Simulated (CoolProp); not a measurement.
The fluid at 298.15 K and 0.145 MPa expands adiabatically to 0.0106 MPa with isentropic efficiency 0.8. The same conditions are run with several fluids, on thermodynamics alone (safety and materials aside).

Model: reference Helmholtz-energy equation of state of each fluid (cis-2-butene: Lemmon 2005; R1234yf: Lemmon 2022; chlorine: Thol 2021; c-C4F8 (RC318): Platzer 1990), in CoolProp. The equations of Platzer and Polt are older, rougher fits.

### Question
Rank cis-2-butene, R1234yf, chlorine, c-C4F8 (RC318) by work (kJ/kg), highest first.

### Answer
cis-2-butene (78.2), chlorine (54.9), R1234yf (40.0), c-C4F8 (RC318) (23.6)

```tsv
fluid	final temperature (K)	final phase	final density (kg/m³)
cis-2-butene	234.6	gas	0.307
R1234yf	248.1	gas	0.589
chlorine	197.9	two-phase, vapour fraction 0.967	0.475
c-C4F8 (RC318)	264.7	gas	0.968
```
